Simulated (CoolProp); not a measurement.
A single-stage vapour-compression cycle with acetone: evaporating at 321.15 K (dew point), condensing at 346.15 K (bubble point), superheat 8 K, subcooling 8 K, compressor efficiency 0.85, no pressure losses. Each further row changes one setting.

Computed with CoolProp (reference Helmholtz-energy equation of state, Lemmon 2006). It is a short technical equation, of lower accuracy than the large ones.

| case | cooling COP | pressure ratio | discharge temperature (K) | refrigerating effect (kJ/kg) | volumetric capacity (kJ/m³) |
|---|---|---|---|---|---|
| as stated | 10.6 | 2.29 | 364.2 | 484 | 815 |
| evaporating temperature 326.15 K | 13.6 | ___ | 361.8 | ___ | 976 |
| condensing temperature 341.15 K | 13.4 | 1.97 | ___ | 496 | 834 |
| subcooling 13 K | 10.8 | 2.29 | 364.2 | 496 | 834 |
| superheat 18 K | 10.5 | 2.29 | 374.3 | ___ | 812 |
| compressor efficiency 0.75 | 9.32 | 2.29 | 367.9 | 484 | 815 |

Problem. Fill in the missing entries.

Solution. 
- evaporating temperature 326.15 K, pressure ratio: 1.92
- evaporating temperature 326.15 K, refrigerating effect (kJ/kg): 490
- condensing temperature 341.15 K, discharge temperature (K): 357.5
- superheat 18 K, refrigerating effect (kJ/kg): 500
